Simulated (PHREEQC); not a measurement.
Solution (20 °C): 0.012 mol NiSO4, 0.01 mol CuCl2 and 0.0027 mol NaH2PO4 per kg of water. Closed to the air; pH follows from the charge balance.

The numbers come from PHREEQC with the ion-association model, wateq4f.dat.

Task: Give the saturation index SI = log(IAP/K) of Antlerite (Cu3(OH)4SO4), Cu3(PO4)2:3H2O (Cu3(PO4)2:3H2O), Chalcanthite (CuSO4:5H2O), Atacamite (Cu2(OH)3Cl), Cu(OH)2 (Cu(OH)2), before anything precipitates. Which could form?

Result: Antlerite +1.07; Cu3(PO4)2:3H2O +2.44; Chalcanthite -2.29; Atacamite +0.13; Cu(OH)2 -1.68. Supersaturated: Antlerite, Cu3(PO4)2:3H2O, Atacamite. (pH 4.80.)

H3PO4, which wateq4f.dat lacks, is added to it with the constant of phreeqc.dat. The database has no phosphate complexes of Cu, Ni.

A positive SI says that a solid can form, not how fast.
